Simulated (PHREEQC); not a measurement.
Part of a PHREEQC output (ion-association model, phreeqc.dat) (species under 1e-09 mol/kgw left out):

```
Initial solution 1.

-----------------------------Solution composition------------------------------

	Elements           Molality       Moles

	Al                2.700e-04   2.700e-04
	Cl                4.408e-01   4.408e-01
	Cu(2)             2.200e-01   2.200e-01
	N(5)              1.400e-02   1.400e-02

----------------------------Description of solution----------------------------

                                       pH  =   1.973      Charge balance
                                       pe  =   4.000
    Specific Conductance (µS/cm,  25°C)  = 34062
                        Density (g/cm³)  =   1.02386
                               Volume (L)  =   1.00648
                        Activity of water  =   0.989
                 Ionic strength (mol/kgw)  =   5.785e-01
                       Mass of water (kg)  =   1.000e+00
                 Total alkalinity (eq/kg)  =  -1.400e-02
                       Temperature (°C)  =  25.00
                  Electrical balance (eq)  =   4.929e-17
 Percent error, 100*(Cat-|An|)/(Cat+|An|)  =   0.00
                               Iterations  =  13
                                  Total H  = 1.110264e+02
                                  Total O  = 5.554822e+01

----------------------------Distribution of species----------------------------

                                               Log       Log       Log    mole V
   Species          Molality    Activity  Molality  Activity     Gamma  cm³/mol

   H+              1.400e-02   1.063e-02    -1.854    -1.973    -0.119      0.00
   H2O             5.551e+01   9.891e-01     1.744    -0.005     0.000     18.07
Al            2.700e-04
   Al+3            2.699e-04   2.272e-05    -3.569    -4.643    -1.075    -40.32
   AlOH+2          9.609e-08   2.100e-08    -7.017    -7.678    -0.661    -26.65
Cl            4.408e-01
   Cl-             3.906e-01   2.501e-01    -0.408    -0.602    -0.194     18.74
   CuCl+           4.361e-02   2.790e-02    -1.360    -1.554    -0.194      1.75
   CuCl2           3.280e-03   3.747e-03    -2.484    -2.426     0.058     31.02
   CuCl3-          5.199e-06   3.326e-06    -5.284    -5.478    -0.194     (0)
   CuCl4-2         2.041e-08   4.169e-09    -7.690    -8.380    -0.690     (0)
Cu(2)         2.200e-01
   Cu+2            1.731e-01   4.144e-02    -0.762    -1.383    -0.621    -25.38
   CuCl+           4.361e-02   2.790e-02    -1.360    -1.554    -0.194      1.75
   CuCl2           3.280e-03   3.747e-03    -2.484    -2.426     0.058     31.02
   CuCl3-          5.199e-06   3.326e-06    -5.284    -5.478    -0.194     (0)
   CuOH+           6.025e-08   3.854e-08    -7.220    -7.414    -0.194     (0)
   CuCl4-2         2.041e-08   4.169e-09    -7.690    -8.380    -0.690     (0)
   Cu2(OH)2+2      2.189e-09   6.500e-10    -8.660    -9.187    -0.527     (0)
N(5)          1.400e-02
   NO3-            1.400e-02   8.402e-03    -1.854    -2.076    -0.222     30.23

------------------------------Saturation indices-------------------------------

  Phase               SI** log IAP   log K(298 K,   1 atm)

  Al(OH)3(a)       -9.54      1.26   10.80  Al(OH)3
  Gibbsite         -6.85      1.26    8.11  Al(OH)3
  H2(g)           -12.00    -15.10   -3.10  H2
  H2O(g)           -1.51     -0.00    1.50  H2O
  O2(g)           -59.30    -62.20   -2.89  O2

**For a gas, SI = log10(fugacity). Fugacity = pressure * phi / 1 atm.
  For ideal gases, phi = 1.
```

Problem. What share of the Cu does its main species hold, and what mean charge does dissolved Cu carry?

Solution. Cu+2 holds 79 % of the Cu; over all its species the charge per Cu is 1.77.

Precipitation was switched off in this run. Rows of some solids may be left out of the saturation table. The pe isn't typed and stays at its default of 4, so the indices of metals, sulfur and redox gases mean little. The printed conductance leaves out ions that have no diffusion coefficient in the database.
